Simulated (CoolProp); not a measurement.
A simple Rankine cycle with diethyl ether: condensing at 314.15 K, boiler at 0.386 MPa, turbine inlet 501.5 K, turbine efficiency 0.8, pump efficiency 0.8, no recuperator. Each further row changes one setting.

Model: reference Helmholtz-energy equation of state, Thol 2014, in CoolProp.

| case | thermal efficiency (%) | net work (kJ/kg) | heat in (kJ/kg) | turbine exit temperature (K) | volume ratio over the turbine |
|---|---|---|---|---|---|
| as stated | 6.5 | ? | 724 | 478.4 | 2.95 |
| turbine inlet 521.5 K | 6.4 | 49.2 | 770 | 498.2 | 2.94 |
| condensing temperature 306.15 K | 7.9 | ? | 743 | 472.8 | 3.86 |
| boiler pressure 0.27 MPa | 4.5 | 32.5 | 725 | ? | 2.08 |
| turbine efficiency 0.7 | ? | 41.2 | 724 | 481.1 | 2.96 |

### Question
Some entries are withheld; supply them.

### Answer

- as stated, net work (kJ/kg): 47.2
- condensing temperature 306.15 K, net work (kJ/kg): 58.8
- boiler pressure 0.27 MPa, turbine exit temperature (K): 485.9
- turbine efficiency 0.7, thermal efficiency (%): 5.7
